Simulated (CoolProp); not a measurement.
A single-stage vapour-compression cycle with R1123: evaporating at 213.15 K (dew point), condensing at 258.15 K (bubble point), superheat 10 K, subcooling 8 K, compressor efficiency 0.6, no pressure losses. Each further row changes one setting.

Values from CoolProp's reference Helmholtz-energy equation of state, Akasaka 2020.

```csv
case,cooling COP,pressure ratio,discharge temperature (K),refrigerating effect (kJ/kg),volumetric capacity (kJ/m³)
as stated,___,6.30,322.9,183,901
evaporating temperature 218.15 K,2.86,4.92,315.0,___,___
condensing temperature 253.15 K,___,5.33,313.6,190,935
subcooling 13 K,2.52,6.30,322.9,190,935
superheat 20 K,___,6.30,334.5,190,893
compressor efficiency 0.5,2.03,6.30,338.8,183,901
```

Task: Complete the blanks.

Result: 
- as stated, cooling COP: 2.43
- evaporating temperature 218.15 K, refrigerating effect (kJ/kg): 186
- evaporating temperature 218.15 K, volumetric capacity (kJ/m³): 1160
- condensing temperature 253.15 K, cooling COP: 2.80
- superheat 20 K, cooling COP: 2.41
